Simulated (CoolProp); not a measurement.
The fluid at 298.15 K and 0.264 MPa expands adiabatically to 0.066 MPa with isentropic efficiency 1. The same conditions are run with several fluids, on thermodynamics alone (safety and materials aside).

Computed with CoolProp (reference Helmholtz-energy equation of state of each fluid (c-C4F8 (RC318): Platzer 1990; normal hydrogen: Leachman 2009; R125: Lemmon 2005; C3F8 (R218): Lemmon 2006; R1234yf: Lemmon 2022)). The equations of Platzer and Polt are older, rougher fits.

| fluid | work (kJ/kg) | final temperature (K) | final density (kg/m³) |
|---|---|---|---|
| c-C4F8 (RC318) | 15.7 | 274.3 | … |
| normal hydrogen | 1400 | 198.0 | … |
| R125 | 26.1 | … | … |
| C3F8 (R218) | 16.9 | 273.7 | 5.56 |
| R1234yf | 27.2 | 262.9 | 3.52 |

Question: Complete the blanks.

Answer: 
- c-C4F8 (RC318), final density (kg/m³): 5.94
- normal hydrogen, final density (kg/m³): 0.0808
- R125, final temperature (K): 261.1
- R125, final density (kg/m³): 3.71
